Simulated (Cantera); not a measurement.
# Silicon oxide and oxynitride deposition: HMDSO + CO2 + H2

Charge: 1 mol HMDSO, 1 mol CO2, 0.56 mol H2.

Method: chemical equilibrium by Gibbs-energy minimisation in Cantera with the NASA 1993 tables (ideal gas, pure condensed phases). Candidate condensed phases: C, C6H6, C7H8, C8H18, H2O, Si, SiC, SiO2; 123 gas species. The feed counts by its element totals alone. Mutual solubility and eutectic melting of coexisting phases are not modelled. The tables hold silica as quartz up to 1696 K and as liquid above; real silica turns to tridymite and cristobalite and melts near 1996 K. Rates play no part.

Stable condensed phases:

```
T in K \ P in Pa
              5     13     36     98    260    710   1900   5100  14000  37000 100000
   1975       A      A      A      A      A      A      A      A      A      A      A
   1875       A      A      A      A      A      A      A      A      A      A      A
   1775       A      A      A      A      A      A      A      A      A      A      A
   1675       A      A      A      A      A      A      A      A      A      A      A
   1575       A      A      A      A      A      A      A      A      A      B      B
   1475       A      A      A      A      A      A      A      A      B      B      B
   1375       A      A      A      A      A      A      B      B      B      B      B
   1275       A      A      A      A      B      B      B      B      B      B      B
   1175       A      B      B      B      B      B      B      B      B      B      B
   1075       B      B      B      B      B      B      B      B      B      B      B
    975       B      B      B      B      B      B      B      B      B      B      B
    875       B      B      B      B      B      B      B      B      B      B      B
```

A: C + SiC; B: C + SiC + SiO2.
